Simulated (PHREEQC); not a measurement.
PHREEQC input (ion-association model, phreeqc.dat):

```
SOLUTION 1
  temp 25
  units mol/kgw
  pH 7 charge
  Cl 0.0056
  Pb 0.0028
  N(5) 0.00041
  S(6) 0.022
  Na 0.044
END
```

Output (species under 1e-12 mol/kgw left out):

```
Initial solution 1.

-----------------------------Solution composition------------------------------

	Elements           Molality       Moles

	Cl                5.600e-03   5.600e-03
	N(5)              4.100e-04   4.100e-04
	Na                4.400e-02   4.400e-02
	Pb                2.800e-03   2.800e-03
	S(6)              2.200e-02   2.200e-02

----------------------------Description of solution----------------------------

                                       pH  =   3.715      Charge balance
                                       pe  =   4.000
    Specific Conductance (µS/cm,  25°C)  = 4558
                        Density (g/cm³)  =   1.00060
                               Volume (L)  =   1.00333
                        Activity of water  =   0.999
                 Ionic strength (mol/kgw)  =   6.371e-02
                       Mass of water (kg)  =   1.000e+00
                 Total alkalinity (eq/kg)  =  -4.100e-04
                       Temperature (°C)  =  25.00
                  Electrical balance (eq)  =   2.014e-12
 Percent error, 100*(Cat-|An|)/(Cat+|An|)  =   0.00
                               Iterations  =   7
                                  Total H  = 1.110128e+02
                                  Total O  = 5.559545e+01

----------------------------Distribution of species----------------------------

                                               Log       Log       Log    mole V
   Species          Molality    Activity  Molality  Activity     Gamma  cm³/mol

   H+              2.285e-04   1.928e-04    -3.641    -3.715    -0.074      0.00
   OH-             6.598e-11   5.244e-11   -10.181   -10.280    -0.100     -3.83
   H2O             5.551e+01   9.988e-01     1.744    -0.001     0.000     18.07
Cl            5.600e-03
   Cl-             5.516e-03   4.403e-03    -2.258    -2.356    -0.098     18.28
   PbCl+           8.286e-05   6.688e-05    -4.082    -4.175    -0.093      8.08
   PbCl2           4.599e-07   4.667e-07    -6.337    -6.331     0.006     34.97
   PbCl3-          2.022e-09   1.632e-09    -8.694    -8.787    -0.093     66.16
   PbCl4-2         8.105e-12   3.440e-12   -11.091   -11.463    -0.372    102.18
N(5)          4.100e-04
   NO3-            4.078e-04   3.216e-04    -3.390    -3.493    -0.103     29.70
   PbNO3+          2.248e-06   1.815e-06    -5.648    -5.741    -0.093     (0)
Na            4.400e-02
   Na+             4.235e-02   3.435e-02    -1.373    -1.464    -0.091     -1.17
   NaSO4-          1.652e-03   1.346e-03    -2.782    -2.871    -0.089     15.71
Pb            2.800e-03
   PbSO4           1.653e-03   1.678e-03    -2.782    -2.775     0.006     (0)
   Pb+2            8.988e-04   3.815e-04    -3.046    -3.418    -0.372    -14.96
   Pb(SO4)2-2      1.622e-04   6.886e-05    -3.790    -4.162    -0.372     (0)
   PbCl+           8.286e-05   6.688e-05    -4.082    -4.175    -0.093      8.08
   PbNO3+          2.248e-06   1.815e-06    -5.648    -5.741    -0.093     (0)
   PbCl2           4.599e-07   4.667e-07    -6.337    -6.331     0.006     34.97
   PbOH+           4.775e-08   3.854e-08    -7.321    -7.414    -0.093     (0)
   Pb2OH+3         2.264e-09   3.292e-10    -8.645    -9.483    -0.837     (0)
   PbCl3-          2.022e-09   1.632e-09    -8.694    -8.787    -0.093     66.16
   PbCl4-2         8.105e-12   3.440e-12   -11.091   -11.463    -0.372    102.18
S(6)          2.200e-02
   SO4-2           1.819e-02   7.820e-03    -1.740    -2.107    -0.367     15.35
   PbSO4           1.653e-03   1.678e-03    -2.782    -2.775     0.006     (0)
   NaSO4-          1.652e-03   1.346e-03    -2.782    -2.871    -0.089     15.71
   HSO4-           1.816e-04   1.466e-04    -3.741    -3.834    -0.093     40.48
   Pb(SO4)2-2      1.622e-04   6.886e-05    -3.790    -4.162    -0.372     (0)

------------------------------Saturation indices-------------------------------

  Phase               SI** log IAP   log K(298 K,   1 atm)

  Anglesite         2.26     -5.53   -7.79  PbSO4
  H2(g)           -15.48    -18.58   -3.10  H2
  H2O(g)           -1.50     -0.00    1.50  H2O
  Halite           -5.39     -3.82    1.57  NaCl
  O2(g)           -52.33    -55.22   -2.89  O2
  Pb(OH)2          -4.14      4.01    8.15  Pb(OH)2

**For a gas, SI = log10(fugacity). Fugacity = pressure * phi / 1 atm.
  For ideal gases, phi = 1.
```

Precipitation was switched off in this run. Examples of supersaturated solids here: Anglesite. Others may be too. Rows of some solids may be left out of the saturation table. The pe isn't typed and stays at its default of 4, so the indices of metals, sulfur and redox gases mean little.
